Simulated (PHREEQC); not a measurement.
PHREEQC input (ion-association model, wateq4f.dat):

```
SOLUTION_MASTER_SPECIES
  An  An-  0  An  62.0  # stands for a non-complexing anion
SOLUTION_SPECIES
  An- = An-
    -log_k 0
    -gamma 3.0 0
PHASES
  Fix_H+
    H+ = H+
    -log_k 0
SOLUTION 1
  temp 25
  units mmol/kgw
  pH 7 charge
  Cl 0.5
  Ba 0.25
  S(6) 1
  Cu(2) 1
  Na 1
  An 1
END
SELECTED_OUTPUT 1
  -reset false
  -pH true
  -pe true
  -ionic_strength true
  -water true
  -totals Ba Cl Cu Na S Cu(1) Cu(2) S(-2) S(6)
  -molalities Hfo_wOH Hfo_wOH2+ Hfo_wO- Hfo_sOH Hfo_sOH2+ Hfo_sO- Hfo_sOCu+ Hfo_wOCu+ Hfo_sOHBa+2 Hfo_wOBa+
    Hfo_wSO4- Hfo_wOHSO4-2
  -saturation_indices Barite Cu(OH)2 Brochantite Antlerite Atacamite Halite Mirabilite Chalcanthite
USER_PUNCH 1
  -headings sigma psi
  10 PUNCH EDL("sigma", "Hfo"), EDL("psi", "Hfo")
PRINT
  -reset false
USE solution 1
SURFACE 1
  Hfo_wOH 0.000337079 600 0.15
  Hfo_sOH 8.42697e-06
EQUILIBRIUM_PHASES 1
  Fix_H+ -3 HAn 10
    -force_equality true
  O2(g) -0.68 10
END
# ... the last block is repeated for the other 12 points of pH, with NaOH or the acid as the point needs
```

Selected output (columns that matter, 13 of 13 rows; pH added in front):

```
pH	mu	Ba	Cu	Na	S	si_Barite	si_Cu(OH)2	si_Brochantite	si_Antlerite	si_Atacamite	si_Halite	si_Mirabilite	si_Chalcanthite	sigma
3	0.0061973	0.00025	0.00099975	0.001	0.00083785	2.8449	-5.81	-13.331	-9.1106	-8.0185	-7.9575	-8.2712	-3.8408	0.022046
3.5	0.0054581	0.00025	0.00099796	0.001	0.00083772	2.8724	-4.8056	-10.288	-7.0725	-6.5075	-7.9535	-8.2425	-3.8116	0.020373
4	0.0052097	0.00025	0.00099147	0.001	0.00083938	2.8826	-3.8066	-7.283	-5.0663	-5.009	-7.9521	-8.2316	-3.8032	0.019703
4.5	0.0050814	0.00025	0.00097076	0.001	0.00084483	2.8895	-2.8151	-4.3101	-3.085	-3.5255	-7.9514	-8.2241	-3.8049	0.019486
5	0.0048381	0.00025	0.00088932	0.001	0.00085863	2.9028	-1.8521	-1.445	-1.1829	-2.0988	-7.9499	-8.2095	-3.8288	0.020833
5.5	0.0047322	0.00025	0.00080325	0.0011329	0.00087948	2.9164	-0.8994	1.3811	0.6905	-0.6929	-7.895	-8.0853	-3.8608	0.025395
6	0.0047248	0.00025	0.00077174	0.0012665	0.00089218	2.924	0.0598	4.2271	2.5773	0.7256	-7.8465	-7.9794	-3.8924	0.031131
6.5	0.0046521	0.00025	0.0007633	0.001549	0.00089681	2.9337	0.9171	6.6672	4.1601	1.9405	-7.7585	-7.7932	-4.0242	0.035589
7	0.0044821	0.00025	0.00076238	0.0020938	0.00089918	2.9479	1.5164	8.08	4.9736	2.6401	-7.6263	-7.5151	-4.4095	0.036098
7.5	0.0043146	0.00025	0.00076674	0.0025833	0.00090446	2.9583	1.8284	8.3388	4.9204	2.7647	-7.5339	-7.3208	-5.0867	0.032598
8	0.0043061	0.00025	0.00078082	0.0027956	0.00092456	2.9673	1.9192	7.713	4.2038	2.4463	-7.4995	-7.2412	-5.9848	0.026772
8.5	0.0044195	0.00025	0.00080651	0.0029135	0.00096632	2.9806	1.9451	6.8348	3.2996	1.9978	-7.4824	-7.1881	-6.9408	0.019726
9	0.0045071	0.00024999	0.00082451	0.0029867	0.00099382	2.9887	1.9563	5.8907	2.3444	1.5198	-7.4722	-7.1559	-7.9184	0.011895
```

Along this series the solution becomes supersaturated in solids that the run did not let form, among them Barite, Cu(OH)2, Brochantite, Antlerite, Atacamite. The database's constant for dissolved Cu(OH)2 is higher than later reviews accept. The oxide is taken as insoluble; below pH 4 it would dissolve.
